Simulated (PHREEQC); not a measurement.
PHREEQC input (ion-association model, wateq4f.dat):

```
SOLUTION_SPECIES
  PO4-3 + 3H+ = H3PO4  # constants of phreeqc.dat
    -log_k 21.721
    -delta_h -10.1 kJ
SOLUTION 1
  temp 25
  units mmol/kgw
  pH 7 charge
  S(6) 11.7
  Ca 11.7
  P 7.4
  Na 14.8
END
```

Output:

```
Initial solution 1.

-----------------------------Solution composition------------------------------

	Elements           Molality       Moles

	Ca                1.170e-02   1.170e-02
	Na                1.480e-02   1.480e-02
	P                 7.400e-03   7.400e-03
	S(6)              1.170e-02   1.170e-02

----------------------------Description of solution----------------------------

                                       pH  =   7.830      Charge balance
                                       pe  =   4.000
                        Activity of water  =   0.999
                 Ionic strength (mol/kgw)  =   4.498e-02
                       Mass of water (kg)  =   1.000e+00
                 Total alkalinity (eq/kg)  =   7.400e-03
                       Temperature (°C)  =  25.00
                  Electrical balance (eq)  =   2.159e-13
 Percent error, 100*(Cat-|An|)/(Cat+|An|)  =   0.00
                               Iterations  =  10
                                  Total H  = 1.110198e+02
                                  Total O  = 5.558262e+01

----------------------------Distribution of species----------------------------

                                               Log       Log       Log    mole V
   Species          Molality    Activity  Molality  Activity     Gamma  cm³/mol

   OH-             8.269e-07   6.768e-07    -6.083    -6.170    -0.087     (0)
   H+              1.723e-08   1.478e-08    -7.764    -7.830    -0.066      0.00
   H2O             5.551e+01   9.993e-01     1.744    -0.000     0.000     18.07
Ca            1.170e-02
   Ca+2            5.986e-03   2.908e-03    -2.223    -2.536    -0.313     (0)
   CaHPO4          2.708e-03   2.736e-03    -2.567    -2.563     0.004     (0)
   CaSO4           2.445e-03   2.470e-03    -2.612    -2.607     0.004     (0)
   CaPO4-          5.249e-04   4.380e-04    -3.280    -3.359    -0.079     (0)
   CaH2PO4+        3.643e-05   3.040e-05    -4.439    -4.517    -0.079     (0)
   CaOH+           3.890e-08   3.263e-08    -7.410    -7.486    -0.076     (0)
   CaHSO4+         2.586e-10   2.139e-10    -9.587    -9.670    -0.082     (0)
H(0)          3.061e-27
   H2              1.531e-27   1.547e-27   -26.815   -26.811     0.004     (0)
Na            1.480e-02
   Na+             1.445e-02   1.198e-02    -1.840    -1.921    -0.081     (0)
   NaSO4-          3.063e-04   2.556e-04    -3.514    -3.592    -0.079     (0)
   NaHPO4-         4.804e-05   4.009e-05    -4.318    -4.397    -0.079     (0)
O(0)          3.445e-39
   O2              1.722e-39   1.740e-39   -38.764   -38.759     0.004     (0)
P             7.400e-03
   HPO4-2          3.593e-03   1.716e-03    -2.445    -2.765    -0.321     (0)
   CaHPO4          2.708e-03   2.736e-03    -2.567    -2.563     0.004     (0)
   CaPO4-          5.249e-04   4.380e-04    -3.280    -3.359    -0.079     (0)
   H2PO4-          4.896e-04   4.085e-04    -3.310    -3.389    -0.079     (0)
   NaHPO4-         4.804e-05   4.009e-05    -4.318    -4.397    -0.079     (0)
   CaH2PO4+        3.643e-05   3.040e-05    -4.439    -4.517    -0.079     (0)
   PO4-3           2.760e-07   5.234e-08    -6.559    -7.281    -0.722     (0)
   H3PO4           8.799e-10   8.890e-10    -9.056    -9.051     0.004     (0)
S(6)          1.170e-02
   SO4-2           8.949e-03   4.257e-03    -2.048    -2.371    -0.323     (0)
   CaSO4           2.445e-03   2.470e-03    -2.612    -2.607     0.004     (0)
   NaSO4-          3.063e-04   2.556e-04    -3.514    -3.592    -0.079     (0)
   HSO4-           7.394e-09   6.117e-09    -8.131    -8.213    -0.082     (0)
   CaHSO4+         2.586e-10   2.139e-10    -9.587    -9.670    -0.082     (0)

------------------------------Saturation indices-------------------------------

  Phase               SI** log IAP   log K(298 K,   1 atm)

  Gypsum           -0.33     -4.91   -4.58  CaSO4:2H2O
  H2(g)           -23.66    -26.81   -3.15  H2
  H2O(g)           -1.51     -0.00    1.51  H2O
  Hydroxyapatite   13.76     10.34   -3.42  Ca5(PO4)3OH
  Mirabilite       -5.10     -6.22   -1.11  Na2SO4:10H2O
  O2(g)           -35.87    -38.76   -2.89  O2
  Portlandite      -9.68     13.12   22.80  Ca(OH)2
  Thenardite       -6.03     -6.21   -0.18  Na2SO4

**For a gas, SI = log10(fugacity). Fugacity = pressure * phi / 1 atm.
  For ideal gases, phi = 1.
```

This is a speciation only: nothing precipitates in the calculation. Examples of supersaturated solids here: Hydroxyapatite. Others may be too. Species that the database lacks are ignored. H3PO4, which wateq4f.dat lacks, is added to it with the constant of phreeqc.dat. Rows of some solids may be left out of the saturation table. The pe isn't typed and stays at its default of 4, so the indices of metals, sulfur and redox gases mean little.
